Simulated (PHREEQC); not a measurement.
Synthetic water in mg/L, 25 °C, pH 3.13, pe 9.6:

```
constituent   mg/L
-----------  -----
Na            87.1
K              122
Ca             129
Mg            1.83
Cl             154
S(6) as SO4    252
Br            11.2
F             5.13
Cu(2)         20.7
N(5) as NO3  0.226
```

Cl is adjusted to close the charge balance.
Valence states are taken as typed.

Equilibrium calculation in PHREEQC: ion-association model, phreeqc.dat.

Task: Give the saturation index SI = log(IAP/K) of Fluorite (CaF2), Gypsum (CaSO4:2H2O), Sylvite (KCl), before anything precipitates. Which could form?

Result: Fluorite -0.02; Gypsum -1.11; Sylvite -5.55. All of them are undersaturated. (pH 3.13.)
